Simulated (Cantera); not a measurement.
Cantera with NASA thermochemical tables; ideal gases at 1 bar, condensed phases pure. Values are per mole of reaction as written; species without (g) are pure solids or liquids, kept so even where they would boil at 1 bar. VO: taken at fixed stoichiometry.

3 V2O5 → 6 V + 5 O3(g), with ΔH° = 5360.7 kJ and ΔS° = 976.6 J/K at 300 K.

Problem. How far is the shortcut ΔG° ≈ ΔH°(300 K) − T·ΔS°(300 K) from the full temperature-dependent value at 2300, 2400, 2500, 2600, 2700, 2800 K?

Solution. 
```csv
T (K),shortcut (kJ),full (kJ),difference (kJ),difference in log10 K,condensed phases
2300,3114.5,3602.0,-487.6,11.07,"V2O5(l), V(l)"
2400,3016.8,3532.5,-515.7,11.22,"V2O5(l), V(l)"
2500,2919.1,3462.6,-543.5,11.36,"V2O5(l), V(l)"
2600,2821.5,3392.3,-570.8,11.47,"V2O5(l), V(l)"
2700,2723.8,3321.5,-597.7,11.56,"V2O5(l), V(l)"
2800,2626.1,3250.3,-624.1,11.64,"V2O5(l), V(l)"
```
The shortcut ignores heat capacities and the phase changes listed.
